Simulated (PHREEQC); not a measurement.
A made-up water analysis in mmol/kgw, 25 °C, pH 7.21, pe 8.7:

```json
[
 {"constituent": "Na", "mmol/kgw": "224"},
 {"constituent": "K", "mmol/kgw": "7.26"},
 {"constituent": "Ca", "mmol/kgw": "4.72"},
 {"constituent": "Mg", "mmol/kgw": "8.23"},
 {"constituent": "Cl", "mmol/kgw": "139"},
 {"constituent": "S(6)", "mmol/kgw": "58.6"},
 {"constituent": "Alkalinity (meq/kgw)", "mmol/kgw": "0.311"},
 {"constituent": "Li", "mmol/kgw": "0.131"},
 {"constituent": "Sr", "mmol/kgw": "1.26"}
]
```

Cl is adjusted to close the charge balance.
Valence states are taken as typed.

Equilibrium calculation in PHREEQC: ion-association model, phreeqc.dat.

This is a speciation only: nothing precipitates in the calculation.

Q: Predict the ionic strength.

A: ionic strength 0.287 mol/kgw.

Q: In which forms is C present?

A: HCO3- 84 %, CO2 7.9 %, NaHCO3 5.0 %, MgHCO3+ 1.5 %, CaHCO3+ 1.0 % of the C.

Examples of supersaturated solids here: Celestite. Others may be too.
